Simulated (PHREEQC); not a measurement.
**Brine**

Dissolve 1.2 mol H2SO4, 0.018 mol Na2SO4 and 0.00017 mol H4SiO4 per kg of water at 50 °C. Closed to the air; pH follows from the charge balance.

The numbers come from PHREEQC with the Pitzer model, pitzer.dat.

Q: Give the saturation index SI = log(IAP/K) of SiO2(a) (SiO2), Mirabilite (Na2SO4:10H2O), Thenardite (Na2SO4), before anything precipitates. Which could form?

A: SiO2(a) -1.27; Mirabilite -5.45; Thenardite -5.18. All of them are undersaturated. (pH -0.17.)

In brines, pH and single-ion activities rest on the MacInnes convention. Away from 25 °C the constants follow the database's enthalpies or fits; those with neither stay at their 25 °C values.

A positive SI says that a solid can form, not how fast.
